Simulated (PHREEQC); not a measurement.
PHREEQC input (ion-association model, wateq4f.dat):

```
SOLUTION_SPECIES
  PO4-3 + 3H+ = H3PO4  # constants of phreeqc.dat
    -log_k 21.721
    -delta_h -10.1 kJ
SOLUTION 1
  temp 86
  units mmol/kgw
  pH 7 charge
  As(3) 0.32
  Cl 0.078
SOLUTION 2
  temp 86
  units mmol/kgw
  pH 7 charge
  Cs 5.5
  Si 3.6
  Na 7.2
  P 3.7
  K 11.1
END
SELECTED_OUTPUT 1
  -reset false
  -pH true
  -pe true
  -ionic_strength true
  -water true
  -totals As Cl Cs K Na P Si As(3) As(5)
  -molalities H+ H3AsO4 Cl- Cs+ K+ Na+ PO4-3 H4SiO4 H3SiO4- H2SiO4-2
    HPO4-2 H2PO4- NaHPO4- KHPO4- O2 OH- H2AsO3- HAsO3-2 AsO3-3 H4AsO3+
    H2AsO4- HAsO4-2 AsO4-3 H3AsO3 H3PO4
  -equilibrium_phases Quartz Arsenolite Halite
PRINT
  -reset false
MIX 1
  1 1
  2 0
EQUILIBRIUM_PHASES 1
  Quartz 0 0
  Arsenolite 0 0
  Halite 0 0
END
# ... the last block is repeated for the other 20 points of share of solution B
```

Selected output (columns that matter, 21 of 21 rows; share of solution B added in front):

```
share of solution B	pH	mu	As	Cl	Cs	K	Na	P	Si	m_H+	m_Cl-	m_Cs+	m_K+	m_Na+
0	4.1128	7.8024e-05	0.00032	7.8e-05	0	0	0	0	0	7.8011e-05	7.8e-05	0	0	0
0.05	9.0876	0.0013738	0.000304	7.41e-05	0.000275	0.000555	0.00036	0.000185	0.00018	8.5452e-10	7.41e-05	0.000275	0.00055483	0.00035989
0.1	9.494	0.0027518	0.000288	7.02e-05	0.00055	0.00111	0.00072	0.00037	0.00036	3.4055e-10	7.02e-05	0.00055	0.0011094	0.0007196
0.15	9.698	0.0041326	0.000272	6.63e-05	0.000825	0.001665	0.00108	0.000555	0.00054	2.1533e-10	6.63e-05	0.000825	0.0016637	0.0010792
0.2	9.8338	0.0055167	0.000256	6.24e-05	0.0011	0.00222	0.00144	0.00074	0.00072	1.5896e-10	6.24e-05	0.0011	0.0022178	0.0014386
0.25	9.9353	0.0069043	0.00024	5.85e-05	0.001375	0.002775	0.0018	0.000925	0.0009	1.268e-10	5.85e-05	0.001375	0.0027717	0.0017979
0.3	10.016	0.0082957	0.000224	5.46e-05	0.00165	0.00333	0.00216	0.00111	0.00108	1.0596e-10	5.46e-05	0.00165	0.0033254	0.002157
0.35	10.083	0.009691	0.000208	5.07e-05	0.001925	0.003885	0.00252	0.001295	0.00126	9.1324e-11	5.07e-05	0.001925	0.003879	0.0025161
0.4	10.14	0.01109	0.000192	4.68e-05	0.0022	0.00444	0.00288	0.00148	0.00144	8.0469e-11	4.68e-05	0.0022	0.0044324	0.0028751
0.45	10.19	0.012494	0.000176	4.29e-05	0.002475	0.004995	0.00324	0.001665	0.00162	7.2086e-11	4.29e-05	0.002475	0.0049857	0.0032339
0.5	10.235	0.013901	0.00016	3.9e-05	0.00275	0.00555	0.0036	0.00185	0.0018	6.5411e-11	3.9e-05	0.00275	0.0055388	0.0035927
0.55	10.274	0.015313	0.000144	3.51e-05	0.003025	0.006105	0.00396	0.002035	0.00198	5.9966e-11	3.51e-05	0.003025	0.0060919	0.0039514
0.6	10.31	0.01673	0.000128	3.12e-05	0.0033	0.00666	0.00432	0.00222	0.00216	5.5436e-11	3.12e-05	0.0033	0.0066448	0.0043101
0.65	10.343	0.01815	0.000112	2.73e-05	0.003575	0.007215	0.00468	0.002405	0.00234	5.1606e-11	2.73e-05	0.003575	0.0071976	0.0046687
0.7	10.373	0.019575	9.6e-05	2.34e-05	0.00385	0.00777	0.00504	0.00259	0.00252	4.8325e-11	2.34e-05	0.00385	0.0077503	0.0050272
0.75	10.4	0.021005	8e-05	1.95e-05	0.004125	0.008325	0.0054	0.002775	0.0027	4.5481e-11	1.95e-05	0.004125	0.0083029	0.0053856
0.8	10.426	0.022439	6.4e-05	1.56e-05	0.0044	0.00888	0.00576	0.00296	0.00288	4.2991e-11	1.56e-05	0.0044	0.0088555	0.005744
0.85	10.45	0.023877	4.8e-05	1.17e-05	0.004675	0.009435	0.00612	0.003145	0.00306	4.0792e-11	1.17e-05	0.004675	0.0094079	0.0061023
0.9	10.473	0.02532	3.2e-05	7.8e-06	0.00495	0.00999	0.00648	0.00333	0.00324	3.8836e-11	7.8e-06	0.00495	0.0099603	0.0064606
0.95	10.494	0.026767	1.6e-05	3.9e-06	0.005225	0.010545	0.00684	0.003515	0.00342	3.7083e-11	3.9e-06	0.005225	0.010513	0.0068188
1	10.514	0.028219	0	0	0.0055	0.0111	0.0072	0.0037	0.0036	3.5503e-11	0	0.0055	0.011065	0.007177
```

H3PO4, which wateq4f.dat lacks, is added to it with the constant of phreeqc.dat. Constants without temperature data keep their 25 °C values here.
